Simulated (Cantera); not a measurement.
A Cantera script and its output.

```python
import numpy as np
import cantera as ct

gas = ct.Solution("gri30.yaml")


def delay(T, t_max=10):
    gas.TPX = T, 1000000, {'C2H4': 1, 'O2': 2.73, 'N2': 10.3}
    reactor = ct.IdealGasReactor(gas, clone=False)
    net = ct.ReactorNet([reactor])
    net.rtol, net.atol = 1e-8, 1e-16
    while net.time < t_max:
        t_old, T_old = net.time, reactor.T
        net.step()
        if reactor.T > T + 400:  # ignition: a rise of 400 K
            return t_old + (T + 400 - T_old) / (reactor.T - T_old) * (net.time - t_old)
    return np.nan


taus = []
for T in [1450, 1525, 1600, 1675, 1750]:
    taus.append(delay(T))
    print(f"T0 = {T:6g} K   tau = {taus[-1]:.4e} s")

# d ln(tau) / d ln(k), from doubling and halving each rate constant
T, sens = 1750, []
for i in range(gas.n_reactions):
    gas.set_multiplier(2.0, i)
    up = delay(T)
    gas.set_multiplier(0.5, i)
    down = delay(T)
    gas.set_multiplier(1.0, i)
    sens.append((np.log(up / down) / np.log(4.0), gas.reaction(i).equation))
sens.sort(key=lambda x: -abs(x[0]))
print(f"sensitivities at {T} K")
for s, eq in sens[:10]:
    print(f"{s:8.3f}  {eq}")
```

Output:

```
T0 =   1450 K   tau = 8.1321e-06 s
T0 =   1525 K   tau = 4.3416e-06 s
T0 =   1600 K   tau = 2.7985e-06 s
T0 =   1675 K   tau = 1.9931e-06 s
T0 =   1750 K   tau = 1.5082e-06 s
sensitivities at 1750 K
  -0.473  C2H3 + O2 <=> CH2CHO + O
  -0.336  C2H4 + O <=> CH2CHO + H
  -0.323  H + O2 <=> O + OH
   0.253  C2H4 + O <=> CH3 + HCO
   0.205  C2H3 + O2 <=> CH2O + HCO
  -0.165  HCO + M <=> CO + H + M
  -0.145  C2H4 + OH <=> C2H3 + H2O
   0.143  HCO + O2 <=> CO + HO2
  -0.106  CH2CO + H (+M) <=> CH2CHO (+M)
  -0.082  C2H3 + H (+M) <=> C2H4 (+M)
```

Model: GRI-Mech 3.0 (53 species, 325 reactions), integrated in Cantera. GRI-Mech 3.0 was tuned for natural gas; its chemistry of ethylene as a main component is partial and can be far from experiment.
